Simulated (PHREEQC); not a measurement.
0.065 g of hydrous ferric oxide (600 m²/g; 0.2 weak and 0.005 strong sites per Fe, Dzombak-Morel constants, diffuse double layer) in 1 kg of water with 0.3 mol/kgw of an inert sodium salt and 1.6e-07 mol NaAsO2, at 25 °C; the pH is set by adding NaOH or the inert anion's acid. No oxygen is let in. No CO2 enters from the air. Precipitation was switched off in this run.

Base run: PHREEQC, ion-association model, wateq4f.dat. Each further column changes one thing. The table gives As sorbed (%).

| pH | base | background salt from 0.3 to 0.03 mol/kgw | oxide from 0.065 to 0.33 g/kgw |
|---|---|---|---|
| 3 | 21.5 | (withheld) | (withheld) |
| 3.38 | 39.1 | 80.9 | (withheld) |
| 4.12 | 74.7 | (withheld) | 93.8 |
| 4.5 | 85.0 | 94.0 | 96.6 |
| 4.88 | 90.5 | 95.1 | (withheld) |
| 5.62 | 94.8 | 96.2 | 98.9 |
| 6 | 95.7 | 96.4 | 99.1 |
| 6.38 | 96.2 | 96.5 | (withheld) |
| 7.12 | 96.7 | 96.6 | 99.3 |
| 7.5 | 96.7 | 96.6 | 99.3 |
| 7.88 | 96.6 | 96.5 | 99.3 |
| 8.62 | 95.6 | 95.5 | 99.1 |
| 9 | 93.6 | 94.0 | 98.7 |

Problem. Complete the blanks.

Solution. 
- 3, background salt from 0.3 to 0.03 mol/kgw: 67.6
- 3, oxide from 0.065 to 0.33 g/kgw: 58.2
- 3.38, oxide from 0.065 to 0.33 g/kgw: 76.5
- 4.12, background salt from 0.3 to 0.03 mol/kgw: 91.9
- 4.88, oxide from 0.065 to 0.33 g/kgw: 98.0
- 6.38, oxide from 0.065 to 0.33 g/kgw: 99.2

The oxide is taken as insoluble; below pH 4 it would dissolve.
